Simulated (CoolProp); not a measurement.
A single-stage vapour-compression cycle with isopentane: evaporating at 321.15 K (dew point), condensing at 370.15 K (bubble point), superheat 5 K, subcooling 5 K, compressor efficiency 0.65, no pressure losses. Each further row changes one setting.

Computed with CoolProp (reference Helmholtz-energy equation of state, Lemmon 2006). It is a short technical equation, of lower accuracy than the large ones.

```tsv
case	cooling COP	pressure ratio	discharge temperature (K)	refrigerating effect (kJ/kg)	volumetric capacity (kJ/m³)
as stated	3.37	3.49	370.2	224	1240
evaporating temperature 326.15 K	3.93	3.02	370.2	232	1470
condensing temperature 365.15 K	3.91	3.13	365.7	238	1310
subcooling 10 K	3.58	3.49	370.2	238	1310
superheat 15 K	3.48	3.49	379.7	243	1290
compressor efficiency 0.55	2.86	3.49	375.2	224	1240
```

The compression ends wet for: as stated; evaporating temperature 326.15 K; subcooling 10 K.
